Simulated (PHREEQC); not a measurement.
PHREEQC input (ion-association model, phreeqc.dat):

```
SOLUTION 1
  temp 20
  units mmol/kgw
  pH 7 charge
  Br 1.6
  S(6) 40.13
  Cu(2) 0.13
  Mn(2) 40
END
```

Output (species under 1e-08 mol/kgw left out):

```
Initial solution 1.

-----------------------------Solution composition------------------------------

	Elements           Molality       Moles

	Br                1.600e-03   1.600e-03
	Cu(2)             1.300e-04   1.300e-04
	Mn(2)             4.000e-02   4.000e-02
	S(6)              4.013e-02   4.013e-02

----------------------------Description of solution----------------------------

                                       pH  =   3.146      Charge balance
                                       pe  =   4.000
    Specific Conductance (µS/cm,  20°C)  = 4405
                        Density (g/cm³)  =   1.00404
                               Volume (L)  =   1.00214
                        Activity of water  =   0.999
                 Ionic strength (mol/kgw)  =   1.016e-01
                       Mass of water (kg)  =   1.000e+00
                 Total alkalinity (eq/kg)  =  -1.600e-03
                       Temperature (°C)  =  20.00
                  Electrical balance (eq)  =  -1.005e-13
 Percent error, 100*(Cat-|An|)/(Cat+|An|)  =  -0.00
                               Iterations  =   8
                                  Total H  = 1.110140e+02
                                  Total O  = 5.566674e+01

----------------------------Distribution of species----------------------------

                                               Log       Log       Log    mole V
   Species          Molality    Activity  Molality  Activity     Gamma  cm³/mol

   H+              8.654e-04   7.147e-04    -3.063    -3.146    -0.083      0.00
   H2O             5.551e+01   9.988e-01     1.744    -0.001     0.000     18.05
Br            1.600e-03
   Br-             1.600e-03   1.206e-03    -2.796    -2.919    -0.123     24.56
Cu(2)         1.300e-04
   Cu+2            7.597e-05   3.050e-05    -4.119    -4.516    -0.396    -25.94
   CuSO4           5.403e-05   5.531e-05    -4.267    -4.257     0.010     12.42
Mn(2)         4.000e-02
   Mn+2            2.528e-02   1.015e-02    -1.597    -1.994    -0.396    -18.26
   MnSO4           1.472e-02   1.507e-02    -1.832    -1.822     0.010     24.92
S(6)          4.013e-02
   SO4-2           2.462e-02   9.199e-03    -1.609    -2.036    -0.428     14.83
   MnSO4           1.472e-02   1.507e-02    -1.832    -1.822     0.010     24.92
   HSO4-           7.346e-04   5.744e-04    -3.134    -3.241    -0.107     40.16
   CuSO4           5.403e-05   5.531e-05    -4.267    -4.257     0.010     12.42

------------------------------Saturation indices-------------------------------

  Phase               SI** log IAP   log K(293 K,   1 atm)

  H2(g)           -14.33    -17.42   -3.09  H2
  H2O(g)           -1.63     -0.00    1.63  H2O
  Hausmannite     -35.10     27.18   62.29  Mn3O4
  Manganite       -13.90     11.44   25.34  MnOOH
  O2(g)           -56.33    -59.18   -2.85  O2
  Pyrochroite     -10.90      4.30   15.20  Mn(OH)2
  Pyrolusite      -23.61     18.59   42.19  MnO2:H2O

**For a gas, SI = log10(fugacity). Fugacity = pressure * phi / 1 atm.
  For ideal gases, phi = 1.
```

This is a speciation only: nothing precipitates in the calculation. Rows of some solids may be left out of the saturation table. The pe isn't typed and stays at its default of 4, so the indices of metals, sulfur and redox gases mean little.
